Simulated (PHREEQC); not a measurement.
Predominance of Ag at 25 °C: total Ag 2e-06 mol/kgw, C(4) 0.0079, in an inert sodium salt; pH is set by adding NaOH or an inert acid, and the ionic strength runs from 0.12 to 0.28 mol/kgw over the map. No CO2 enters from the air. The second axis is pe, inside the stability field of water, with full redox equilibrium; C(-4) is shut off. Solids allowed: Ag2O, Ag2CO3, AgMetal. Others were left out.  Each point names the form that holds most of the Ag.

All values are PHREEQC results (ion-association model, wateq4f.dat), not measurements.

### Question
Which form predominates at each of these points? (1) pH 7, pe -1 (Eh -0.06 V); (2) pH 2, pe 14 (Eh 0.83 V); (3) pH 8, pe 2 (Eh 0.12 V); (4) pH 3, pe 9.5 (Eh 0.56 V).

### Answer
(1) AgMetal (solid); (2) Ag+; (3) AgMetal (solid); (4) Ag+.

Phases and species missing from the database can't appear, and slow reactions may keep a real system off this map.
